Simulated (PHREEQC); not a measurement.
0.5 mol of Hematite (Fe2O3) is brought to equilibrium with 1 kg of water, with rising amounts of CdSO4, at 25 °C. Oxygen alone is held at its pressure in air (log pO2 = -0.68). No CO2 enters from the air. The run lets Hematite, Cd(OH)2 precipitate or redissolve, and no other solid.

The numbers come from PHREEQC with the ion-association model, wateq4f.dat.

```
CdSO4 added (mol)    pH  dissolved Fe (mol/kgw)  Cd+2 (mol/kgw)  CdSO4 (mol/kgw)  SO4-2 (mol/kgw)  Cd(SO4)2-2 (mol/kgw)
-----------------  ----  ----------------------  --------------  ---------------  ---------------  --------------------
0                  7.00                       0               0                0                0                     0
0.00833            6.33                     ___         0.00548          0.00269          0.00532              0.000160
0.0167              ___                1.69e-14         0.00985          0.00621          0.00921              0.000642
0.025              6.20                1.90e-14          0.0139          0.00976           0.0125               0.00137
0.0333              ___                2.07e-14          0.0177           0.0133           0.0154               0.00231
0.0417              ___                2.24e-14          0.0215           0.0168           0.0181               0.00342
0.05                ___                     ___          0.0252           0.0202           0.0205               0.00465
0.0583             6.08                2.54e-14          0.0288           0.0235           0.0228               0.00600
0.0667             6.06                2.68e-14          0.0324           0.0268           0.0250               0.00746
0.075              6.04                     ___          0.0360           0.0300           0.0270               0.00899
0.0833              ___                2.97e-14          0.0395           0.0332           0.0289                0.0106
0.0917             6.00                3.11e-14          0.0430           0.0364           0.0307                0.0123
0.1                5.98                3.25e-14          0.0465           0.0395           0.0325                0.0140
```

Problem. What belongs in the gaps?

Solution. 
- 0.00833, dissolved Fe (mol/kgw): 1.41e-14
- 0.0167, pH: 6.25
- 0.0333, pH: 6.16
- 0.0417, pH: 6.13
- 0.05, pH: 6.10
- 0.05, dissolved Fe (mol/kgw): 2.39e-14
- 0.075, dissolved Fe (mol/kgw): 2.83e-14
- 0.0833, pH: 6.02
